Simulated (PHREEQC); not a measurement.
0.013 mol of Pyrite (FeS2) reacts with 1 kg of water holding 0.00014 mol NaHCO3 and 0.00017 mol Na2SO4 at 25 °C by the database's rate law, with log area 1.8 (m² per mol), exponents 0.67, 0.5 (O2) and -0.11 (H+). O2 is buffered at 0.21 atm. CO2 from the air is kept out. Solids allowed: Goethite. Others were left out.

Base run: PHREEQC, ion-association model, phreeqc.dat. Each further column changes one thing. The table gives pH.

| time (s) | base | surface area ten times larger |
|---|---|---|
| 562500 | 3.40 | 2.50 |
| 1120000 | 3.10 | 2.26 |
| 2250000 | 2.83 | 2.03 |
| 2810000 | 2.75 | 1.97 |
| 3380000 | 2.68 | 1.91 |
| 4500000 | 2.58 | 1.83 |
| 5060000 | 2.53 | 1.80 |
| 6190000 | 2.46 | 1.75 |
| 6750000 | 2.43 | 1.72 |
| 7310000 | 2.41 | 1.70 |
| 8440000 | 2.36 | 1.67 |
| 9000000 | 2.33 | 1.66 |
